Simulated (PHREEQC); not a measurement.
A solution holds 9.5 mmol/kgw K2CO3, at 35 °C. Closed to the air; pH follows from the charge balance.

Model: ion-association model, wateq4f.dat, run in PHREEQC.

Each row changes one thing in this solution. No solid was allowed to form.

```json
[
 {"case": "as made", "pH": "10.79", "ionic strength (mol/kgw)": "0.0270", "CO3-2 (mol/kgw)": "0.00802", "HCO3- (mol/kgw)": "0.00148", "CO2 (mol/kgw)": "4.22e-8"},
 {"case": "9.6e-05 mol/kgw NaHCO3 added", "pH": "___", "ionic strength (mol/kgw)": "0.0271", "CO3-2 (mol/kgw)": "0.00805", "HCO3- (mol/kgw)": "0.00153", "CO2 (mol/kgw)": "4.51e-8"},
 {"case": "0.00095 mol/kgw HI added", "pH": "___", "ionic strength (mol/kgw)": "0.0265", "CO3-2 (mol/kgw)": "0.00751", "HCO3- (mol/kgw)": "0.00199", "CO2 (mol/kgw)": "8.09e-8"},
 {"case": "K2CO3 from 0.0095 to 0.0142 mol/kgw", "pH": "___", "ionic strength (mol/kgw)": "0.0408", "CO3-2 (mol/kgw)": "0.0124", "HCO3- (mol/kgw)": "0.00180", "CO2 (mol/kgw)": "4.23e-8"},
 {"case": "temperature from 35 to 75 °C", "pH": "___", "ionic strength (mol/kgw)": "0.0251", "CO3-2 (mol/kgw)": "0.00609", "HCO3- (mol/kgw)": "0.00342", "CO2 (mol/kgw)": "4.13e-7"}
]
```

Q: Complete the blanks.

A: 
- 9.6e-05 mol/kgw NaHCO3 added, pH: 10.77
- 0.00095 mol/kgw HI added, pH: 10.63
- K2CO3 from 0.0095 to 0.0142 mol/kgw, pH: 10.86
- temperature from 35 to 75 °C, pH: 10.17

At this temperature some constants are extrapolated from 25 °C, and those without enthalpy data are left unchanged.
